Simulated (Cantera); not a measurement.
Charge: 1 mol Ti(NMe2)4, 30 mol NH3, 0.084 mol C3H8, equilibrated at 13300 Pa.

These are equilibrium values from Cantera (NASA tables, ideal gas, pure condensed phases), not measurements of a reactor. Candidate condensed phases: C, C6H6, C7H8, C8H18, Ti, TiC, TiN; 93 gas species. The feed counts by its element totals alone. TiN: taken at fixed stoichiometry. Kinetics and transport are ignored. All values below are at 1250 K.

Base state: H2 0.775, N2 0.224, CH4 0.000881, HCN 5.28e-5 (mole fractions); condensed: C(graphite) + TiN(s).

Task: What changes in the equilibrium state with this change: 0.12 mol O2 added?

Result: 
```json
[
 {"species": "H2", "before": "0.775", "after": "0.773"},
 {"species": "N2", "before": "0.224", "after": "0.223"},
 {"species": "CO", "before": "0", "after": "0.00324"},
 {"species": "CH4", "before": "0.000881", "after": "0.000876"},
 {"species": "HCN", "before": "5.28e-5", "after": "5.26e-5"},
 {"species": "C(graphite), mol", "before": "8.18", "after": "7.94"},
 {"species": "TiN(s), mol", "before": "1.00", "after": "1.00"}
]
```
Further candidate phases: H2O, TiO, TiO2, Ti2O3, Ti3O5, Ti4O7.
